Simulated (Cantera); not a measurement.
An isothermal, constant-pressure homogeneous reactor starts with C2H6 : O2 : N2 = 0.013 : 0.0047 : 1 (molar parts), at 1300 K and 500000 Pa. Integrator tolerance rtol = 1e-08.

Model: GRI-Mech 3.0 (53 species, 325 reactions), integrated in Cantera. GRI-Mech 3.0 stops at C3 and has no aromatics, soot or wall deposition, so with more carbon than oxygen in the feed, carbon stays in small species such as C2H2 where larger ones or solid carbon would form.

Question: What does this change do: O2 0.0047 to 0.025 parts?

Answer: 
```
quantity                                             before                                   after
-----------------  ----------------------------------------  --------------------------------------
x(C2H6) at 3.00 s   5.11e-6 (gas-phase equilibrium 1.15e-6)  2.55e-7 (gas-phase equilibrium <1e-12)
x(O2) at 3.00 s       <1e-12 (gas-phase equilibrium <1e-12)  2.94e-7 (gas-phase equilibrium <1e-12)
x(H2) at 3.00 s       0.0179 (gas-phase equilibrium 0.0227)   0.0119 (gas-phase equilibrium 0.0212)
x(C2H4) at 3.00 s  0.00157 (gas-phase equilibrium 0.000202)  7.33e-5 (gas-phase equilibrium <1e-12)
x(NO2) at 3.00 s      <1e-12 (gas-phase equilibrium <1e-12)   <1e-12 (gas-phase equilibrium <1e-12)
x(O) at 3.00 s        <1e-12 (gas-phase equilibrium <1e-12)   <1e-12 (gas-phase equilibrium <1e-12)
x(N2O) at 3.00 s      <1e-12 (gas-phase equilibrium <1e-12)   <1e-12 (gas-phase equilibrium <1e-12)
```
The temperature is held fixed by assumption; the heat of reaction is taken as removed at once.
